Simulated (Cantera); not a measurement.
What does this Cantera script print?

```python
import numpy as np
import cantera as ct

gas_names = [...]  # 93 gases of nasa_gas.yaml made of C, H, N, Ti
cond_names = """
    C(gr) C6H6(L) C7H8(L) C8H18(L),n-octa Ti(a) Ti(b) Ti(L) TiC(s) TiC(L) TiN(s) TiN(L)
""".split()


# ... load() reads the species with a 1 bar reference pressure and builds the phases ...
atoms = {
    'Ti(NMe2)4': {'Ti': 1, 'C': 8, 'H': 24, 'N': 4},
    'NH3': {'N': 1, 'H': 3},
    'N2': {'N': 2},
}
top_T = {'C(gr)': 4500}  # K; cautious upper limits of use, not melting points


# ... equilibrate(T, P, feed) seeds the gas with the atoms and calls Mixture.equilibrate('TP', solver="vcs", rtol=1e-11, max_steps=5000) ...
results = []
feed = {'Ti(NMe2)4': 1, 'NH3': 0.12, 'N2': 23}  # mol
T = 1600  # K
P = 51000  # Pa
mix = equilibrate(T, P, feed)
results.append((T, P, feed, dict(zip(mix.species_names, mix.species_moles))))
print(gas.report(threshold=0.001))
for i in range(1, mix.n_phases):
    print(f"{mix.phase(i).name:16s} {mix.phase_moles(i):12.5e} mol")
```

It prints:

```
       temperature   1600 K
          pressure   51000 Pa
           density   0.074411 kg/m^3
  mean mol. weight   19.41 kg/kmol
   phase of matter   gas

                          1 kg             1 kmol
                     ---------------   ---------------
          enthalpy        2.1264e+06        4.1273e+07  J
   internal energy         1.441e+06         2.797e+07  J
           entropy             12067        2.3421e+05  J/K
    Gibbs function       -1.7181e+07       -3.3347e+08  J
 heat capacity c_p            1768.7             34331  J/K
 heat capacity c_v            1340.4             26016  J/K

                      mass frac. Y      mole frac. X     chem. pot. / RT
                     ---------------   ---------------   ---------------
                H2          0.034362           0.33083           -20.572
                N2           0.96417           0.66804            -27.29
     [  +91 minor]         0.0014642         0.0011325

C(gr)             7.95980e+00 mol
Ti(b)             0.00000e+00 mol
TiC(s)            0.00000e+00 mol
TiN(s)            1.00000e+00 mol
```

Equilibrium computed with Cantera from the NASA thermochemical tables; the gas is ideal and each condensed phase is pure. The feed counts by its element totals alone. TiN: taken at fixed stoichiometry.
